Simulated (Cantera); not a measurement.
Predominance diagram of Ti at 1700 K against the partial pressures of O2 and CO (log10, bar). Cantera with NASA thermochemical tables; ideal gases at 1 bar, condensed phases pure. Candidates: Ti(β), TiC(s), TiO(s), TiO2(rutile), Ti2O3(s), Ti3O5(s), Ti4O7(s). Only these pure phases compete in this equilibrium. TiC, TiO: taken at fixed stoichiometry. Not in the tables: Magnéli phases beyond Ti4O7, TiC-TiO solid solutions.

```
log p(CO) \ log p(O2)
        columns: -18, -16.6, -15.2, -13.8, -12.5, -11.1, -9.7, -8.3, -6.9, -5.5, -4.2, -2.8, -1.4, 0
      1  A A A B C D D A A A A A A A
    0.2  A A B B C D D D D A A A A A
   -0.7  A E B B C D D D D D A A A A
   -1.5  E F B B C D D D D D D A A A
   -2.3  E F B B C D D D D D D D A A
   -3.2  F F B B C D D D D D D D D D
     -4  F F B B C D D D D D D D D D
   -4.8  F F B B C D D D D D D D D D
   -5.7  F F B B C D D D D D D D D D
   -6.5  F F B B C D D D D D D D D D
   -7.3  F F B B C D D D D D D D D D
   -8.2  F F B B C D D D D D D D D D
     -9  F F B B C D D D D D D D D D
```

A: out of reach (another gas would pass 10 bar, or a non-metal would condense); B: Ti3O5(s); C: Ti4O7(s); D: TiO2(rutile); E: TiC(s); F: Ti2O3(s).
